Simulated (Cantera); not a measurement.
**Dilute partial oxidation**

A perfectly stirred reactor is fed with 0.565 % C2H6, 1.95 % O2, 97.5 % N2, equivalence ratio 1.0, at 0.987 atm; it is held at 925 K, and followed from long to short residence time.

Model: GRI-Mech 3.0 (53 species, 325 reactions), integrated in Cantera. The temperature is held fixed by assumption; the heat of reaction is taken as removed at once.

```json
[
 {"τ (s)": "4.5", "x C2H6": "0.000267", "x O2": "0.00610", "x NO": "1.14e-12", "x CH2CO": "7.55e-5", "x HCO": "1.19e-9", "x HO2": "8.12e-6", "x C2H4": "0.000844"},
 {"τ (s)": "1.9", "x C2H6": "0.000503", "x O2": "0.00879", "x NO": "<1e-12", "x CH2CO": "0.000126", "x HCO": "1.69e-9", "x HO2": "1.26e-5", "x C2H4": "0.00141"},
 {"τ (s)": "0.77", "x C2H6": "0.00119", "x O2": "0.0130", "x NO": "<1e-12", "x CH2CO": "0.000183", "x HCO": "1.66e-9", "x HO2": "1.78e-5", "x C2H4": "0.00230"},
 {"τ (s)": "0.32", "x C2H6": "0.00565", "x O2": "0.0195", "x NO": "<1e-12", "x CH2CO": "<1e-12", "x HCO": "<1e-12", "x HO2": "9.85e-8", "x C2H4": "2.05e-7"},
 {"τ (s)": "0.13", "x C2H6": "0.00565", "x O2": "0.0195", "x NO": "<1e-12", "x CH2CO": "<1e-12", "x HCO": "<1e-12", "x HO2": "4.11e-8", "x C2H4": "5.31e-8"},
 {"τ (s)": "0.054", "x C2H6": "0.00565", "x O2": "0.0195", "x NO": "<1e-12", "x CH2CO": "<1e-12", "x HCO": "<1e-12", "x HO2": "1.67e-8", "x C2H4": "1.87e-8"},
 {"τ (s)": "0.022", "x C2H6": "0.00565", "x O2": "0.0195", "x NO": "<1e-12", "x CH2CO": "<1e-12", "x HCO": "<1e-12", "x HO2": "6.15e-9", "x C2H4": "6.63e-9"},
 {"τ (s)": "0.0091", "x C2H6": "0.00565", "x O2": "0.0195", "x NO": "<1e-12", "x CH2CO": "<1e-12", "x HCO": "<1e-12", "x HO2": "2.06e-9", "x C2H4": "2.20e-9"},
 {"τ (s)": "0.0037", "x C2H6": "0.00565", "x O2": "0.0195", "x NO": "<1e-12", "x CH2CO": "<1e-12", "x HCO": "<1e-12", "x HO2": "5.66e-10", "x C2H4": "6.02e-10"}
]
```
x: mole fraction; the columns are a selection and need not sum to one.
